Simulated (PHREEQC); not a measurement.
PHREEQC input (ion-association model, phreeqc.dat):

```
SOLUTION 1
  temp 20
  units mmol/kgw
  pH 7 charge
  Cl 45.91
  Fe(3) 0.17
  Mg 21
END
```

Output (species under 1e-10 mol/kgw left out):

```
Initial solution 1.

-----------------------------Solution composition------------------------------

	Elements           Molality       Moles

	Cl                4.591e-02   4.591e-02
	Fe(3)             1.700e-04   1.700e-04
	Mg                2.100e-02   2.100e-02

----------------------------Description of solution----------------------------

                                       pH  =   2.535      Charge balance
                                       pe  =   4.000
    Specific Conductance (µS/cm,  20°C)  = 5034
                        Density (g/cm³)  =   0.99996
                               Volume (L)  =   1.00219
                        Activity of water  =   0.999
                 Ionic strength (mol/kgw)  =   6.718e-02
                       Mass of water (kg)  =   1.000e+00
                 Total alkalinity (eq/kg)  =  -3.740e-03
                       Temperature (°C)  =  20.00
                  Electrical balance (eq)  =   3.425e-19
 Percent error, 100*(Cat-|An|)/(Cat+|An|)  =   0.00
                               Iterations  =  11
                                  Total H  = 1.110160e+02
                                  Total O  = 5.550628e+01

----------------------------Distribution of species----------------------------

                                               Log       Log       Log    mole V
   Species          Molality    Activity  Molality  Activity     Gamma  cm³/mol

   H+              3.465e-03   2.920e-03    -2.460    -2.535    -0.074      0.00
   H2O             5.551e+01   9.988e-01     1.744    -0.001     0.000     18.05
Cl            4.591e-02
   Cl-             4.587e-02   3.652e-02    -1.338    -1.438    -0.099     18.11
   FeCl+2          3.333e-05   1.428e-05    -4.477    -4.845    -0.368     (0)
   FeCl2+          3.383e-06   2.737e-06    -5.471    -5.563    -0.092     (0)
   FeCl3           9.842e-09   9.995e-09    -8.007    -8.000     0.007     (0)
Fe(3)         1.700e-04
   Fe+3            7.096e-05   1.522e-05    -4.149    -4.818    -0.669     (0)
   FeOH+2          5.813e-05   2.491e-05    -4.236    -4.604    -0.368     (0)
   FeCl+2          3.333e-05   1.428e-05    -4.477    -4.845    -0.368     (0)
   FeCl2+          3.383e-06   2.737e-06    -5.471    -5.563    -0.092     (0)
   Fe(OH)2+        2.861e-06   2.326e-06    -5.543    -5.633    -0.090     (0)
   Fe2(OH)2+4      6.555e-07   2.061e-08    -6.183    -7.686    -1.503     (0)
   FeCl3           9.842e-09   9.995e-09    -8.007    -8.000     0.007     (0)
   Fe3(OH)4+5      3.567e-09   1.601e-11    -8.448   -10.796    -2.348     (0)
Mg            2.100e-02
   Mg+2            2.100e-02   9.512e-03    -1.678    -2.022    -0.344    -21.08

------------------------------Saturation indices-------------------------------

  Phase               SI** log IAP   log K(293 K,   1 atm)

  Fe(OH)3(a)       -2.11      2.78    4.89  Fe(OH)3
  Goethite          3.60      2.79   -0.82  FeOOH
  H2(g)           -13.11    -16.20   -3.09  H2
  H2O(g)           -1.63     -0.00    1.63  H2O
  Hematite          9.19      5.57   -3.62  Fe2O3
  O2(g)           -58.77    -61.63   -2.85  O2

**For a gas, SI = log10(fugacity). Fugacity = pressure * phi / 1 atm.
  For ideal gases, phi = 1.
```

This is a speciation only: nothing precipitates in the calculation. The solution is supersaturated, for example in Hematite (slow to form), Goethite (slow to form), so a real one may precipitate; this is no full list. Rows of some solids may be left out of the saturation table. The pe isn't typed and stays at its default of 4, so the indices of metals, sulfur and redox gases mean little.
